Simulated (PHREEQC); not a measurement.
## Metal-bearing waste water: speciation

Dissolve 150 mmol/kgw ZnSO4, 1.1 mmol/kgw CaCl2, 13 mmol/kgw CaSO4 and 150 mmol/kgw NaCl at 40 °C. Closed to the air; pH follows from the charge balance.

Computed with PHREEQC (ion-association model, phreeqc.dat).

Q: Give the saturation index SI = log(IAP/K) of Gypsum (CaSO4:2H2O), Halite (NaCl), before anything precipitates. Which could form?

A: Gypsum +0.06; Halite -3.63. Supersaturated: Gypsum. (pH 5.27.)

Away from 25 °C the constants follow the database's enthalpies or fits; those with neither stay at their 25 °C values.
